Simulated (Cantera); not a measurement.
Source: NASA polynomial tables (part measured, part estimated), evaluated in Cantera. Values are per mole of reaction as written; species without (g) are pure solids or liquids, kept so even where they would boil at 1 bar. VN, VO: taken at fixed stoichiometry.

**Question.** Between 873 and 2073 K, where is each reaction favourable under standard conditions?
- OH(g) + V → H(g) + VO
- 4 VN + V2O4 → 6 V + 4 NO(g)
- N2O(g) + V2O5 → 2 VN + 6 O(g)

**Answer.** 
- OH(g) + V → H(g) + VO: ΔG° is -207 kJ at 873 K and -170 kJ at 2073 K; it stays negative (K > 1). ΔH° is -164 kJ and ΔS° 3 J/K at 2073 K.
- 4 VN + V2O4 → 6 V + 4 NO(g): ΔG° is 2020 kJ at 873 K and 1236 kJ at 2073 K; it stays positive (K < 1). ΔH° is 2440 kJ and ΔS° 581 J/K at 2073 K.
- N2O(g) + V2O5 → 2 VN + 6 O(g): ΔG° is 1920 kJ at 873 K and 1157 kJ at 2073 K; it stays positive (K < 1). ΔH° is 2464 kJ and ΔS° 630 J/K at 2073 K.
